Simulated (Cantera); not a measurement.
Cantera run, input and output.

```python
import numpy as np
import cantera as ct

gas = ct.Solution("gri30.yaml")
gas.TPX = 525, 52000, {'C2H4': 1, 'O2': 2.14, 'N2': 7.71}
flame = ct.FreeFlame(gas, width=0.063)
flame.set_refine_criteria(ratio=3, slope=0.08, curve=0.16)
flame.transport_model = "mixture-averaged"
flame.solve(loglevel=0, auto=True)
flame.transport_model = "multicomponent"
flame.soret_enabled = True
flame.solve(loglevel=0, refine_grid=True)
z, T = flame.grid, flame.T
thick = (T[-1] - T[0]) / np.gradient(T, z).max()
show = ['C2H4', 'O2', 'NO', 'C2H6', 'CH3', 'CH2O']
print(f"laminar burning velocity  {flame.velocity[0] * 100:.3f} cm/s")
print(f"burnt temperature         {T[-1]:.1f} K")
print(f"thermal thickness         {thick * 1e3:.4f} mm")
print(f"grid points               {len(z)}")
z0 = z[flame.heat_release_rate.argmax()]
print(f"{'z/mm':>9s}{'T/K':>9s}{'u/(m/s)':>9s}" + "".join(f"{s:>11s}" for s in show))
rows = []
for k in (-3, -2, -1.5, -1, -0.5, -0.25, 0, 0.25, 0.5, 1, 2, 4, 8):
    zz = z0 + k * thick
    rows.append([k * thick, np.interp(zz, z, T), np.interp(zz, z, flame.velocity),
                 *(np.interp(zz, z, flame.X[gas.species_index(s)]) for s in show)])
    print(f"{rows[-1][0] * 1e3:9.3f}{rows[-1][1]:9.1f}{rows[-1][2]:9.3f}" + "".join(f"{x:11.3e}" for x in rows[-1][3:]))
```

It prints:

```
laminar burning velocity  225.603 cm/s
burnt temperature         2411.2 K
thermal thickness         0.4152 mm
grid points               159
     z/mm      T/K  u/(m/s)       C2H4         O2         NO       C2H6        CH3       CH2O
   -1.246    525.0    2.257  9.214e-02  1.972e-01  6.385e-12  5.069e-10  1.502e-09  1.353e-08
   -0.830    525.2    2.259  9.206e-02  1.970e-01  1.885e-10  2.511e-08  3.713e-08  5.521e-07
   -0.623    526.1    2.266  9.194e-02  1.967e-01  1.112e-09  1.992e-07  1.827e-07  3.734e-06
   -0.415    538.0    2.327  9.144e-02  1.952e-01  1.489e-08  4.338e-06  1.699e-06  5.659e-05
   -0.208    772.8    3.405  8.174e-02  1.747e-01  5.728e-07  2.239e-04  2.067e-04  1.335e-03
   -0.104   1193.1    5.393  5.641e-02  1.332e-01  2.651e-06  3.756e-04  1.092e-03  2.425e-03
    0.000   1632.7    7.600  2.306e-02  8.321e-02  8.199e-06  1.123e-04  1.933e-03  1.300e-03
    0.104   1944.1    9.224  4.536e-03  4.550e-02  2.001e-05  8.338e-06  1.496e-03  4.268e-04
    0.208   2110.0   10.075  4.380e-04  2.361e-02  3.750e-05  2.706e-07  6.186e-04  1.542e-04
    0.415   2194.7   10.466  1.104e-06  7.967e-03  6.886e-05  2.574e-10  3.200e-05  8.567e-06
    0.830   2216.6   10.520  1.046e-11  3.784e-03  9.057e-05  4.740e-16  3.427e-08  9.098e-09
    1.661   2234.1   10.579 -5.036e-17  3.133e-03  9.941e-05 -5.520e-17  1.885e-12  6.323e-10
    3.322   2258.7   10.675 -1.806e-17  2.711e-03  1.091e-04 -2.968e-18  4.525e-14  6.522e-10
```

Computed with Cantera and GRI-Mech 3.0 (53 species, 325 reactions). GRI-Mech 3.0 was tuned for natural gas; its chemistry of ethylene as a main component is partial and can be far from experiment. Burning velocities carry a grid error of a few per cent, more on coarse grids.
